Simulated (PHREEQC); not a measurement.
Solution A (0.0022 mol/kgw NaAsO2) is mixed with solution B (0.076 mol/kgw MnSO4, 0.024 mol/kgw H3AsO4, 0.034 mol/kgw HCl and 0.14 mol/kgw NaCl) at 25 °C; shares are by mass of water, 1 kg in all. No oxygen is let in. CO2 from the air is kept out. Only these solids could form: Pyrochroite, Mn3(AsO4)2:8H2O, Arsenolite, Halite, Mirabilite.

Model: ion-association model, wateq4f.dat, run in PHREEQC.

```tsv
share of solution B	pH	H3AsO4 (mol/kgw)	Mn+2 (mol/kgw)	SO4-2 (mol/kgw)
0	10.21	0	0	0
0.1	2.66	0.000632	___	0.00535
0.2	2.33	0.00203	0.0114	0.00931
0.3	2.17	___	0.0165	0.0129
0.4	2.06	___	0.0214	___
0.5	1.99	0.00715	0.0263	0.0193
0.6	1.93	___	0.0310	0.0223
0.7	1.88	___	0.0356	0.0252
0.8	1.84	0.0128	0.0402	___
0.9	1.80	___	0.0447	0.0308
1	1.77	0.0167	0.0491	0.0335
```

Task: Fill in the missing entries.

Result: 
- 0.1, Mn+2 (mol/kgw): 0.00601
- 0.3, H3AsO4 (mol/kgw): 0.00364
- 0.4, H3AsO4 (mol/kgw): 0.00536
- 0.4, SO4-2 (mol/kgw): 0.0162
- 0.6, H3AsO4 (mol/kgw): 0.00900
- 0.7, H3AsO4 (mol/kgw): 0.0109
- 0.8, SO4-2 (mol/kgw): 0.0281
- 0.9, H3AsO4 (mol/kgw): 0.0148

The database has no arsenate complexes of Mn.
